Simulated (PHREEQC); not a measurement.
PHREEQC input (ion-association model, wateq4f.dat):

```
SOLUTION 1
  temp 25
  units mmol/kgw
  pH 7 charge
  B 24.073
  F 96.292
  Cu(2) 12
  S(6) 2.8
  Na 5.6
END
```

Output (species under 1e-10 mol/kgw left out):

```
Initial solution 1.

-----------------------------Solution composition------------------------------

	Elements           Molality       Moles

	B                 2.407e-02   2.407e-02
	Cu(2)             1.200e-02   1.200e-02
	F                 9.629e-02   9.629e-02
	Na                5.600e-03   5.600e-03
	S(6)              2.800e-03   2.800e-03

----------------------------Description of solution----------------------------

                                       pH  =   2.851      Charge balance
                                       pe  =   4.000
                        Activity of water  =   0.999
                 Ionic strength (mol/kgw)  =   4.163e-02
                       Mass of water (kg)  =   1.000e+00
                 Total alkalinity (eq/kg)  =  -7.229e-02
                       Temperature (°C)  =  25.00
                  Electrical balance (eq)  =  -7.046e-14
 Percent error, 100*(Cat-|An|)/(Cat+|An|)  =  -0.00
                               Iterations  =   8
                                  Total H  = 1.110255e+02
                                  Total O  = 5.552391e+01

----------------------------Distribution of species----------------------------

                                               Log       Log       Log    mole V
   Species          Molality    Activity  Molality  Activity     Gamma  cm³/mol

   H+              1.636e-03   1.409e-03    -2.786    -2.851    -0.065      0.00
   H2O             5.551e+01   9.991e-01     1.744    -0.000     0.000     18.07
B             2.407e-02
   BF4-            2.067e-02   1.683e-02    -1.685    -1.774    -0.089     (0)
   BF3OH-          1.626e-03   1.325e-03    -2.789    -2.878    -0.089     (0)
   H3BO3           1.303e-03   1.316e-03    -2.885    -2.881     0.004     (0)
   BF2(OH)2-       4.755e-04   3.873e-04    -3.323    -3.412    -0.089     (0)
   BF(OH)3-        1.423e-06   1.159e-06    -5.847    -5.936    -0.089     (0)
   H2BO3-          6.597e-10   5.373e-10    -9.181    -9.270    -0.089     (0)
Cu(2)         1.200e-02
   Cu+2            1.081e-02   5.459e-03    -1.966    -2.263    -0.297     (0)
   CuSO4           9.215e-04   9.304e-04    -3.035    -3.031     0.004     (0)
   CuF+            2.642e-04   2.197e-04    -3.578    -3.658    -0.080     (0)
   CuOH+           4.676e-08   3.871e-08    -7.330    -7.412    -0.082     (0)
   Cu2(OH)2+2      1.371e-09   6.556e-10    -8.863    -9.183    -0.320     (0)
F             9.629e-02
   BF4-            2.067e-02   1.683e-02    -1.685    -1.774    -0.089     (0)
   HF              4.629e-03   4.674e-03    -2.334    -2.330     0.004     (0)
   F-              2.686e-03   2.212e-03    -2.571    -2.655    -0.084     (0)
   BF3OH-          1.626e-03   1.325e-03    -2.789    -2.878    -0.089     (0)
   BF2(OH)2-       4.755e-04   3.873e-04    -3.323    -3.412    -0.089     (0)
   CuF+            2.642e-04   2.197e-04    -3.578    -3.658    -0.080     (0)
   H2F2            5.639e-05   5.693e-05    -4.249    -4.245     0.004     (0)
   HF2-            4.816e-05   3.967e-05    -4.317    -4.402    -0.084     (0)
   NaF             5.856e-06   5.912e-06    -5.232    -5.228     0.004     (0)
   BF(OH)3-        1.423e-06   1.159e-06    -5.847    -5.936    -0.089     (0)
Na            5.600e-03
   Na+             5.571e-03   4.645e-03    -2.254    -2.333    -0.079     (0)
   NaSO4-          2.317e-05   1.943e-05    -4.635    -4.711    -0.076     (0)
   NaF             5.856e-06   5.912e-06    -5.232    -5.228     0.004     (0)
S(6)          2.800e-03
   SO4-2           1.718e-03   8.347e-04    -2.765    -3.078    -0.313     (0)
   CuSO4           9.215e-04   9.304e-04    -3.035    -3.031     0.004     (0)
   HSO4-           1.375e-04   1.144e-04    -3.862    -3.942    -0.080     (0)
   NaSO4-          2.317e-05   1.943e-05    -4.635    -4.711    -0.076     (0)

------------------------------Saturation indices-------------------------------

  Phase               SI** log IAP   log K(298 K,   1 atm)

  Antlerite        -6.75      1.54    8.29  Cu3(OH)4SO4
  Brochantite     -10.37      4.97   15.34  Cu4(OH)6SO4
  Chalcanthite     -2.70     -5.34   -2.64  CuSO4:5H2O
  Cu(OH)2          -5.20      3.44    8.64  Cu(OH)2
  CuF2             -6.95     -7.57   -0.62  CuF2
  CuF2:2H2O        -3.02     -7.57   -4.55  CuF2:2H2O
  CuOCuSO4        -13.43     -1.90   11.53  CuO:CuSO4
  CuSO4            -8.35     -5.34    3.01  CuSO4
  H2(g)           -13.70    -16.85   -3.15  H2
  H2O(g)           -1.51     -0.00    1.51  H2O
  Langite         -11.82      4.97   16.79  Cu4(OH)6SO4:H2O
  Mirabilite       -6.63     -7.75   -1.11  Na2SO4:10H2O
  O2(g)           -55.78    -58.68   -2.89  O2
  Tenorite         -4.18      3.44    7.62  CuO
  Thenardite       -7.57     -7.74   -0.18  Na2SO4

**For a gas, SI = log10(fugacity). Fugacity = pressure * phi / 1 atm.
  For ideal gases, phi = 1.
```

This is a speciation only: nothing precipitates in the calculation. Real BF4- forms and hydrolyses slowly; the run takes it at equilibrium. Rows of some solids may be left out of the saturation table. The pe isn't typed and stays at its default of 4, so the indices of metals, sulfur and redox gases mean little.
